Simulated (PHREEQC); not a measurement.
Part of a PHREEQC output (Pitzer model, pitzer.dat) (species under 1e-09 mol/kgw left out):

```
Initial solution 1.

-----------------------------Solution composition------------------------------

	Elements           Molality       Moles

	Na                1.000e-02   1.000e-02
	Si                9.200e-07   9.200e-07

----------------------------Description of solution----------------------------

                                       pH  =  12.120      Charge balance
                                       pe  =   4.000
    Specific Conductance (µS/cm,  20°C)  = 2052
                        Density (g/cm³)  =   0.99866
                               Volume (L)  =   1.00174
                        Activity of water  =   1.000
                 Ionic strength (mol/kgw)  =   1.000e-02
                       Mass of water (kg)  =   1.000e+00
                 Total alkalinity (eq/kg)  =   1.000e-02
                       Temperature (°C)  =  20.00
                  Electrical balance (eq)  =  -2.067e-13
 Percent error, 100*(Cat-|An|)/(Cat+|An|)  =  -0.00
                               Iterations  =  14
                         Gamma iterations  =   3
                      Osmotic coefficient  =   0.96824
                         Density of water  =   0.99820
                                  Total H  = 1.110224e+02
                                  Total O  = 5.551622e+01

----------------------------Distribution of species----------------------------

                                                    MacInnes  MacInnes
                                MacInnes       Log       Log       Log    mole V
   Species          Molality    Activity  Molality  Activity     Gamma  cm³/mol

   OH-             9.999e-03   9.024e-03    -2.000    -2.045    -0.045     -4.26
   H2O             5.551e+01   9.997e-01     1.744    -0.000     0.000     18.05
Na            1.000e-02
   Na+             1.000e-02   9.035e-03    -2.000    -2.044    -0.044     -1.66
Si            9.200e-07
   H3SiO4-         8.393e-07   7.529e-07    -6.076    -6.123    -0.047     27.90
   H2SiO4-2        7.604e-08   4.828e-08    -7.119    -7.316    -0.197     (0)
   H4SiO4          4.629e-09   4.634e-09    -8.335    -8.334     0.001     52.53

------------------------------Saturation indices-------------------------------

  Phase               SI** log IAP   log K(293 K,   1 atm)

  Chalcedony       -4.72     -8.33   -3.61  SiO2
  H2O(g)           -1.63     -0.00    1.63  H2O
  Quartz           -4.28     -8.33   -4.05  SiO2
  SiO2(a)          -5.63     -8.33   -2.71  SiO2

**For a gas, SI = log10(fugacity). Fugacity = pressure * phi / 1 atm.
  For ideal gases, phi = 1.
```

**Question.** What share of the Si does its main species hold, and what mean charge does dissolved Si carry?

**Answer.** H3SiO4- holds 91 % of the Si; over all its species the charge per Si is -1.08.

Precipitation was switched off in this run. Rows of some solids may be left out of the saturation table. The pe isn't typed and stays at its default of 4, so the indices of metals, sulfur and redox gases mean little.
